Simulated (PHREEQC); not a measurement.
Synthetic water in mg/L, 20 °C, pH 3.5, pe 11.9: Na 129; K 2.95; Ca 1010; Mg 19.2; Cl 154; S(6) as SO4 2470; Fe(3) 11; N(5) as NO3 7.31; Ba 1.08.

Valence states are taken as typed.

Model: ion-association model, wateq4f.dat, run in PHREEQC.

Problem. The ionic strength comes out as 0.0715 mol/kgw. What activity coefficients do Cl-, K+, Fe(OH)2+, FeOH+2, Fe+3 get?

Solution. Cl- 0.79, K+ 0.79, Fe(OH)2+ 0.81, FeOH+2 0.42, Fe+3 0.21.

No solid was allowed to form. Examples of supersaturated solids here: Barite, Jarosite-K. Others may be too. Complexes and solids missing from the database can't appear.
